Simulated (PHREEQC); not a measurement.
Part of a PHREEQC output (ion-association model, phreeqc.dat) (species under 1e-09 mol/kgw left out):

```
Initial solution 1.

-----------------------------Solution composition------------------------------

	Elements           Molality       Moles

	Cd                1.100e-02   1.100e-02
	Cl                1.000e-01   1.000e-01
	Na                7.800e-02   7.800e-02

----------------------------Description of solution----------------------------

                                       pH  =   5.728      Charge balance
                                       pe  =   4.000
    Specific Conductance (µS/cm,  51°C)  = 15001
                        Density (g/cm³)  =   0.99237
                               Volume (L)  =   1.01432
                        Activity of water  =   0.997
                 Ionic strength (mol/kgw)  =   9.148e-02
                       Mass of water (kg)  =   1.000e+00
                 Total alkalinity (eq/kg)  =   1.035e-17
                       Temperature (°C)  =  51.00
                  Electrical balance (eq)  =  -3.190e-16
 Percent error, 100*(Cat-|An|)/(Cat+|An|)  =  -0.00
                               Iterations  =   7
                                  Total H  = 1.110124e+02
                                  Total O  = 5.550622e+01

----------------------------Distribution of species----------------------------

                                               Log       Log       Log    mole V
   Species          Molality    Activity  Molality  Activity     Gamma  cm³/mol

   H+              2.276e-06   1.871e-06    -5.643    -5.728    -0.085      0.00
   OH-             4.078e-08   3.095e-08    -7.390    -7.509    -0.120     -3.38
   H2O             5.551e+01   9.970e-01     1.744    -0.001     0.000     18.24
Cd            1.100e-02
   CdCl+           7.060e-03   5.484e-03    -2.151    -2.261    -0.110     11.88
   Cd+2            2.138e-03   7.783e-04    -2.670    -3.109    -0.439    -17.39
   CdCl2           1.665e-03   1.701e-03    -2.779    -2.769     0.009     23.14
   CdCl3-          1.349e-04   1.048e-04    -3.870    -3.980    -0.110     56.12
   CdOHCl          1.968e-06   2.009e-06    -5.706    -5.697     0.009     (0)
   CdOH+           2.616e-07   2.032e-07    -6.582    -6.692    -0.110     (0)
   Cd2OH+3         5.584e-09   5.751e-10    -8.253    -9.240    -0.987     (0)
Cl            1.000e-01
   Cl-             8.920e-02   6.812e-02    -1.050    -1.167    -0.117     18.54
   CdCl+           7.060e-03   5.484e-03    -2.151    -2.261    -0.110     11.88
   CdCl2           1.665e-03   1.701e-03    -2.779    -2.769     0.009     23.14
   CdCl3-          1.349e-04   1.048e-04    -3.870    -3.980    -0.110     56.12
   CdOHCl          1.968e-06   2.009e-06    -5.706    -5.697     0.009     (0)
Na            7.800e-02
   Na+             7.800e-02   6.092e-02    -1.108    -1.215    -0.107     -0.15

------------------------------Saturation indices-------------------------------

  Phase               SI** log IAP   log K(324 K,   1 atm)

  Cd(OH)2          -5.31      8.34   13.65  Cd(OH)2
  H2(g)           -19.57    -22.71   -3.14  H2
  H2O(g)           -0.90     -0.00    0.89  H2O
  Halite           -3.97     -2.38    1.59  NaCl
  O2(g)           -36.21    -39.25   -3.03  O2

**For a gas, SI = log10(fugacity). Fugacity = pressure * phi / 1 atm.
  For ideal gases, phi = 1.
```

Q: What share of the Cl does its main species hold, and what mean charge does dissolved Cl carry?

A: Cl- holds 89 % of the Cl; over all its species the charge per Cl is -0.82.

Precipitation was switched off in this run. Complexes and solids missing from the database can't appear. Away from 25 °C the constants follow the database's enthalpies or fits; those with neither stay at their 25 °C values. Rows of some solids may be left out of the saturation table. The pe isn't typed and stays at its default of 4, so the indices of metals, sulfur and redox gases mean little. The printed conductance leaves out ions that have no diffusion coefficient in the database. Solids whose constants lack an enthalpy keep their 25 °C log K in the table.
